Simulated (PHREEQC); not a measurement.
0.046 mol of Pyrite (FeS2) reacts with 1 kg of water holding 40 mmol/kgw MgCl2 at 25 °C by the database's rate law, with log area -0.3 (m² per mol), exponents 0.67, 0.5 (O2) and -0.11 (H+). Oxygen is held at 0.21 atm. CO2 from the air is kept out. Only these solids could form: Goethite.

Equilibrium calculation in PHREEQC: ion-association model, phreeqc.dat.

| time (s) | pH | dissolved Fe (mol/kgw) | dissolved S (mol/kgw) | Goethite (mol) |
|---|---|---|---|---|
| 90000 | 5.51 | 8.93e-13 | 1.87e-6 | 9.37e-7 |
| 143000 | 5.33 | 1.35e-12 | 2.85e-6 | 1.43e-6 |
| 226000 | 5.15 | 2.06e-12 | 4.31e-6 | 2.16e-6 |
| 358000 | 4.97 | 3.18e-12 | 6.54e-6 | 3.27e-6 |
| 568000 | 4.79 | 4.98e-12 | 9.93e-6 | 4.96e-6 |
| 900000 | 4.61 | 7.92e-12 | 1.50e-5 | 7.52e-6 |
| 1430000 | 4.43 | 1.29e-11 | 2.28e-5 | 1.14e-5 |
| 2260000 | 4.25 | 2.16e-11 | 3.45e-5 | 1.73e-5 |
| 3580000 | 4.07 | 3.76e-11 | 5.23e-5 | 2.62e-5 |
| 5680000 | 3.89 | 6.89e-11 | 7.93e-5 | 3.96e-5 |
| 9000000 | 3.71 | 1.33e-10 | 0.000120 | 6.00e-5 |
| 1.43e7 | 3.53 | 2.75e-10 | 0.000182 | 9.11e-5 |
| 2.26e7 | 3.35 | 6.02e-10 | 0.000275 | 0.000138 |
| 3.58e7 | 3.17 | 1.42e-9 | 0.000416 | 0.000208 |
| 5.68e7 | 2.99 | 3.60e-9 | 0.000630 | 0.000315 |
| 9.00e7 | 2.81 | 9.83e-9 | 0.000953 | 0.000477 |

Goethite from the start (pH 5.51).
